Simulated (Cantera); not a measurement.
Feed: 1 mol CHF3, 0.15 mol F2, 2.5 mol H2, at 750 °C and 0.400 bar.

These are equilibrium values from Cantera (NASA tables, ideal gas, pure condensed phases), not measurements of a reactor. Equilibrium is a limit: real reactors are often held back by kinetics, nucleation or transport.

```json
[
 {"species": "HF", "before": "0.711", "after": "0.710"},
 {"species": "H2", "before": "0.286", "after": "0.289"},
 {"species": "CH4", "before": "0.00245", "after": "0.000833"},
 {"species": "C(graphite), mol", "before": "0.989", "after": "0.996"}
]
```
Gas species are given as mole fractions.

### Question
Which change was made?
(A) H2 from 2.5 to 0.44 mol
(B) temperature from 750 °C to 2652 °C
(C) temperature from 750 °C to 2700 °C
(D) pressure from 0.400 bar to 0.133 bar

### Answer
D, pressure from 0.400 bar to 0.133 bar
